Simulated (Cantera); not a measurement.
Standard-state values (1 bar) from the NASA 1993 polynomials, evaluated with Cantera. Values are per mole of reaction as written; species without (g) are pure solids or liquids, kept so even where they would boil at 1 bar. NbO: taken at fixed stoichiometry.

Problem. Between 973 and 1973 K, where is each reaction favourable under standard conditions?
- 3 NbO = 3 Nb + O3(g)

Solution. 
- 3 NbO = 3 Nb + O3(g): ΔG° is 1202 kJ at 973 K and 1013 kJ at 1973 K; it stays positive (K < 1). ΔH° is 1375 kJ and ΔS° 183 J/K at 1973 K.
